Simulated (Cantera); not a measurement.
Cantera run:

```python
import numpy as np
import cantera as ct

gas_names = """
    C CCL CCL2 CCL3 CCL4 CH CHCL CHCL3 CH2 CH2CL2 CH3 CH3CL CH4 C2 C2CL2 C2CL4 C2CL6 C2H C2HCL
    C2H2,acetylene C2H2,vinylidene C2H3,vinyl C2H4 C2H5 C2H6 C3 C3H3,propargyl C3H4,allene C3H4,propyne
    C3H4,cyclo- C3H5,allyl C3H6,propylene C3H6,cyclo- C3H7,n-propyl C3H7,i-propyl C3H8 C4 C4H2
    C4H4,1,3-cyclo- C4H6,butadiene C4H6,2-butyne C4H6,cyclo- C4H8,1-butene C4H8,cis2-buten
    C4H8,tr2-butene C4H8,isobutene C4H8,cyclo- C4H9,n-butyl C4H9,i-butyl C4H9,s-butyl C4H9,t-butyl
    C4H10,isobutane C4H10,n-butane C5 C5H6,1,3cyclo- C5H8,cyclo- C5H10,1-pentene C5H10,cyclo-
    C5H11,pentyl C5H11,t-pentyl C5H12,n-pentane C5H12,i-pentane CH3C(CH3)2CH3 C6H2 C6H5,phenyl C6H6
    C6H10,cyclo- C6H12,1-hexene C6H12,cyclo- C6H13,n-hexyl C7H7,benzyl C7H8 C7H14,1-heptene
    C7H15,n-heptyl C7H16,n-heptane C8H8,styrene C8H10,ethylbenz C8H16,1-octene C8H17,n-octyl
    C8H18,isooctane C8H18,n-octane C9H19,n-nonyl C10H8,naphthale C10H21,n-decyl C12H9,o-bipheny
    C12H10,bipheny CL CL2 H HCL H2
""".split()
cond_names = """
    C(gr) C6H6(L) C7H8(L) C8H18(L),n-octa
""".split()


def load(file, names, dense=False):
    # The tables refer to 1 bar. Condensed volumes are neglected.
    table = {s.name: s for s in ct.Species.list_from_file(file)}
    out = []
    for n in names:
        d = dict(table[n].input_data)
        d["thermo"] = dict(d["thermo"], **{"reference-pressure": 1e5})
        if dense:
            d["equation-of-state"] = {"model": "constant-volume", "density": "1e6 g/cm^3"}
        out.append(ct.Species.from_dict(d))
    return out


gas = ct.Solution(thermo="ideal-gas", species=load("nasa_gas.yaml", gas_names))
cond = {s.name: ct.Solution(thermo="fixed-stoichiometry", species=[s], name=s.name)
        for s in load("nasa_condensed.yaml", cond_names, dense=True)}
atoms = {
    'CCl4': {'C': 1, 'CL': 4},
    'CH4': {'C': 1, 'H': 4},
    'H2': {'H': 2},
}
top_T = {'C(gr)': 4500}  # K; cautious upper limits of use, not melting points


def equilibrate(T, P, feed):
    n = {}
    for name, mol in feed.items():
        for a, k in atoms[name].items():
            n[a] = n.get(a, 0.0) + k * mol
    gas.TPX = T, P, n
    mass = sum(n.values()) * gas.mean_molecular_weight
    gas.equilibrate("TP")
    valid = [c for c in cond.values() if c.min_temp <= T <= top_T.get(c.name, c.max_temp)]
    mix = ct.Mixture([(gas, mass / gas.mean_molecular_weight)] + [(c, 0.0) for c in valid])
    mix.T, mix.P = T, P
    mix.equilibrate("TP", solver="vcs", rtol=1e-11, max_steps=5000)
    return mix


results = []
feed = {'CCl4': 1, 'CH4': 0.022, 'H2': 2.2}  # mol
T = 748  # K
P = 520  # Pa
mix = equilibrate(T, P, feed)
results.append((T, P, feed, dict(zip(mix.species_names, mix.species_moles))))
print(gas.report(threshold=0.0001))
for i in range(1, mix.n_phases):
    print(f"{mix.phase(i).name:16s} {mix.phase_moles(i):12.5e} mol")
```

Result:

```
       temperature   748 K
          pressure   520 Pa
           density   0.002883 kg/m^3
  mean mol. weight   34.48 kg/kmol
   phase of matter   gas

                          1 kg             1 kmol
                     ---------------   ---------------
          enthalpy       -2.1392e+06        -7.376e+07  J
   internal energy       -2.3195e+06       -7.9979e+07  J
           entropy            7432.1        2.5626e+05  J/K
    Gibbs function       -7.6984e+06       -2.6544e+08  J
 heat capacity c_p            875.07             30173  J/K
 heat capacity c_v            633.94             21858  J/K

                      mass frac. Y      mole frac. X     chem. pot. / RT
                     ---------------   ---------------   ---------------
               HCL           0.99662           0.94256            -43.76
                H2          0.003355          0.057383           -24.952
     [  +89 minor]        2.6402e-05        5.6744e-05

C(gr)             1.02176e+00 mol
```

Cantera equilibrium calculation (NASA polynomials, part measured and part estimated; ideal gas, pure solids and liquids).
